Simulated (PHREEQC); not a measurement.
3.9 g of hydrous ferric oxide (600 m²/g; 0.2 weak and 0.005 strong sites per Fe, Dzombak-Morel constants, diffuse double layer) in 1 kg of water with 0.01 mol/kgw of an inert sodium salt and 0.00061 mol CdCl2, at 25 °C; the pH is set by adding NaOH or the inert anion's acid. Oxygen is held at 0.21 atm. The system is closed to CO2. Precipitation was switched off in this run.

Base run: PHREEQC, ion-association model, wateq4f.dat. Each further column changes one thing. The table gives surface potential ψ (mV).

| pH | base | background salt from 0.01 to 0.001 mol/kgw | oxide from 3.9 to 20 g/kgw | 0.0012 mol/kgw ZnCl2 added |
|---|---|---|---|---|
| 4 | 180 | 194 | 169 | 176 |
| 4.5 | 166 | 179 | 159 | 163 |
| 5 | 150 | … | 145 | 148 |
| 5.5 | 131 | 141 | 129 | 130 |
| 6 | 111 | 119 | 109 | 113 |
| 6.5 | 89 | … | 87 | 96 |
| 7.5 | 41 | 42 | 35 | … |
| 8 | 13 | … | 7 | 30 |
| 8.5 | -14 | … | -20 | 3 |
| 9 | -41 | -43 | -47 | -24 |
| 9.5 | -67 | … | -73 | -50 |
| 10 | -92 | -98 | -97 | -76 |

Some entries are withheld; supply them.


- 5, background salt from 0.01 to 0.001 mol/kgw: 161
- 6.5, background salt from 0.01 to 0.001 mol/kgw: 94
- 7.5, 0.0012 mol/kgw ZnCl2 added: 56
- 8, background salt from 0.01 to 0.001 mol/kgw: 14
- 8.5, background salt from 0.01 to 0.001 mol/kgw: -15
- 9.5, background salt from 0.01 to 0.001 mol/kgw: -71
